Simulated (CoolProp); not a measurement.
A simple Rankine cycle with diethyl ether: condensing at 310.15 K, boiler at 2.06 MPa, turbine inlet 547 K, turbine efficiency 0.7, pump efficiency 0.6, no recuperator. Each further row changes one setting.

Computed with CoolProp (reference Helmholtz-energy equation of state, Thol 2014).

```json
[
 {"case": "as stated", "thermal efficiency (%)": "13.0", "net work (kJ/kg)": "[?]", "heat in (kJ/kg)": "813", "turbine exit temperature (K)": "[?]", "volume ratio over the turbine": "[?]"},
 {"case": "condensing temperature 302.15 K", "thermal efficiency (%)": "14.0", "net work (kJ/kg)": "[?]", "heat in (kJ/kg)": "832", "turbine exit temperature (K)": "482.8", "volume ratio over the turbine": "24.6"},
 {"case": "boiler pressure 1.44 MPa", "thermal efficiency (%)": "11.7", "net work (kJ/kg)": "96.3", "heat in (kJ/kg)": "823", "turbine exit temperature (K)": "496.6", "volume ratio over the turbine": "12.7"},
 {"case": "turbine efficiency 0.6", "thermal efficiency (%)": "11.1", "net work (kJ/kg)": "[?]", "heat in (kJ/kg)": "813", "turbine exit temperature (K)": "494.8", "volume ratio over the turbine": "[?]"}
]
```

Task: Some entries are withheld; supply them.

Result: 
- as stated, net work (kJ/kg): 106
- as stated, turbine exit temperature (K): 487.7
- as stated, volume ratio over the turbine: 18.6
- condensing temperature 302.15 K, net work (kJ/kg): 116
- turbine efficiency 0.6, net work (kJ/kg): 90.1
- turbine efficiency 0.6, volume ratio over the turbine: 18.9
